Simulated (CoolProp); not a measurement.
The fluid at 298.15 K and 0.0134 MPa is throttled through a valve to 0.00451 MPa with no heat exchange. The same conditions are run with several fluids, on thermodynamics alone (safety and materials aside).

Model: reference Helmholtz-energy equation of state of each fluid (acetone: Lemmon 2006; CF3OCH3 (HFE-143m): Akasaka 2012; isopentane: Lemmon 2006; cyclopropane: Polt 1992; hydrogen chloride: Thol 2018), in CoolProp. The equations of Platzer and Polt are older, rougher fits.

```csv
fluid,temperature change (K),final density (kg/m³)
acetone,-1.3,0.107
CF3OCH3 (HFE-143m),-0.2,0.182
isopentane,-0.3,0.132
cyclopropane,-0.2,0.0767
hydrogen chloride,-0.1,0.0664
```
